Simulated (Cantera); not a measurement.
An adiabatic, constant-pressure homogeneous reactor starts with CH₄ : C₂H₆ : O₂ : N₂ : CO₂ = 1 : 0.071 : 3.75 : 12 : 1.7 (molar parts), at 1223 K and 0.553 atm. Integrator tolerance rtol = 1e-08.

Detailed kinetics in Cantera: GRI-Mech 3.0 (53 species, 325 reactions).

**Question.** What does this change do: 1.2 parts H2 added?

**Answer.** 
| quantity | before | after |
|---|---|---|
| time of steepest temperature rise | 8.14 ms | 0.782 ms |
| temperature at 6.00 s | 2294 K | 2450 K |
| equilibrium temperature | 2294 K | 2450 K |
| x(CH₄) at 6.00 s | <1e-12 (gas-phase equilibrium <1e-12) | <1e-12 (gas-phase equilibrium <1e-12) |
| x(C₂H₆) at 6.00 s | <1e-12 (gas-phase equilibrium <1e-12) | <1e-12 (gas-phase equilibrium <1e-12) |
| x(O₂) at 6.00 s | 0.0780 (gas-phase equilibrium 0.0780) | 0.0500 (gas-phase equilibrium 0.0500) |
| x(HCO) at 6.00 s | 3.60e-10 (gas-phase equilibrium 3.60e-10) | 3.29e-9 (gas-phase equilibrium 3.29e-9) |
| x(CH₂CO) at 6.00 s | <1e-12 (gas-phase equilibrium <1e-12) | <1e-12 (gas-phase equilibrium <1e-12) |
| x(H₂O₂) at 6.00 s | 1.03e-7 (gas-phase equilibrium 1.03e-7) | 1.72e-7 (gas-phase equilibrium 1.72e-7) |

**Question.** What does this change do: initial temperature 1223 to 1798 K?

**Answer.** 
| quantity | before | after |
|---|---|---|
| time of steepest temperature rise | 8.14 ms | 67.5 µs |
| temperature at 6.00 s | 2294 K | 2569 K |
| equilibrium temperature | 2294 K | 2569 K |
| x(CH₄) at 6.00 s | <1e-12 (gas-phase equilibrium <1e-12) | <1e-12 (gas-phase equilibrium <1e-12) |
| x(C₂H₆) at 6.00 s | <1e-12 (gas-phase equilibrium <1e-12) | <1e-12 (gas-phase equilibrium <1e-12) |
| x(O₂) at 6.00 s | 0.0780 (gas-phase equilibrium 0.0780) | 0.0811 (gas-phase equilibrium 0.0811) |
| x(HCO) at 6.00 s | 3.60e-10 (gas-phase equilibrium 3.60e-10) | 6.14e-9 (gas-phase equilibrium 6.14e-9) |
| x(CH₂CO) at 6.00 s | <1e-12 (gas-phase equilibrium <1e-12) | <1e-12 (gas-phase equilibrium <1e-12) |
| x(H₂O₂) at 6.00 s | 1.03e-7 (gas-phase equilibrium 1.03e-7) | 1.78e-7 (gas-phase equilibrium 1.78e-7) |
